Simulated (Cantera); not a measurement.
Standard-state values (1 bar) from the NASA 1993 polynomials, evaluated with Cantera. Values are per mole of reaction as written; species without (g) are pure solids or liquids, kept so even where they would boil at 1 bar.

Problem. Between 300 and 1250 K, where is each reaction favourable under standard conditions?
- 2 TiCl3(g) → Cl2(g) + 2 TiCl2

Solution. 
- 2 TiCl3(g) → Cl2(g) + 2 TiCl2: ΔG° is 118 kJ at 300 K and 319 kJ at 1250 K; it stays positive (K < 1). ΔH° is 79 kJ and ΔS° -192 J/K at 1250 K.
